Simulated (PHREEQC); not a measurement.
Part of a PHREEQC output (ion-association model, phreeqc.dat) (species under 1e-09 mol/kgw left out):

```
Initial solution 1.

-----------------------------Solution composition------------------------------

	Elements           Molality       Moles

	Cl                3.400e-02   3.400e-02
	F                 1.600e-01   1.600e-01
	K                 1.000e-01   1.000e-01

----------------------------Description of solution----------------------------

                                       pH  =   2.921      Charge balance
                                       pe  =   4.000
    Specific Conductance (µS/cm,  31°C)  = 12600
                        Density (g/cm³)  =   1.00071
                               Volume (L)  =   1.00754
                        Activity of water  =   0.995
                 Ionic strength (mol/kgw)  =   1.015e-01
                       Mass of water (kg)  =   1.000e+00
                 Total alkalinity (eq/kg)  =  -9.400e-02
                       Temperature (°C)  =  31.00
                  Electrical balance (eq)  =   1.018e-14
 Percent error, 100*(Cat-|An|)/(Cat+|An|)  =   0.00
                               Iterations  =   8
                                  Total H  = 1.111064e+02
                                  Total O  = 5.550622e+01

----------------------------Distribution of species----------------------------

                                               Log       Log       Log    mole V
   Species          Molality    Activity  Molality  Activity     Gamma  cm³/mol

   H+              1.456e-03   1.199e-03    -2.837    -2.921    -0.084      0.00
   H2O             5.551e+01   9.952e-01     1.744    -0.002     0.000     18.10
Cl            3.400e-02
   Cl-             3.400e-02   2.596e-02    -1.469    -1.586    -0.117     18.49
F             1.600e-01
   HF              7.673e-02   7.854e-02    -1.115    -1.105     0.010     12.75
   F-              5.164e-02   3.917e-02    -1.287    -1.407    -0.120     -1.00
   HF2-            1.582e-02   1.231e-02    -1.801    -1.910    -0.109     22.58
K             1.000e-01
   K+              1.000e-01   7.611e-02    -1.000    -1.119    -0.119      9.42

------------------------------Saturation indices-------------------------------

  Phase               SI** log IAP   log K(304 K,   1 atm)

  H2(g)           -13.90    -17.02   -3.11  H2
  H2O(g)           -1.35     -0.00    1.35  H2O
  O2(g)           -53.52    -56.45   -2.93  O2
  Sylvite          -3.63     -2.70    0.93  KCl

**For a gas, SI = log10(fugacity). Fugacity = pressure * phi / 1 atm.
  For ideal gases, phi = 1.
```

Question: What share of the F does its main species hold, and what mean charge does dissolved F carry?

Answer: HF holds 48 % of the F; over all its species the charge per F is -0.42.

Precipitation was switched off in this run. Rows of some solids may be left out of the saturation table. The pe isn't typed and stays at its default of 4, so the indices of metals, sulfur and redox gases mean little. The printed conductance leaves out ions that have no diffusion coefficient in the database.
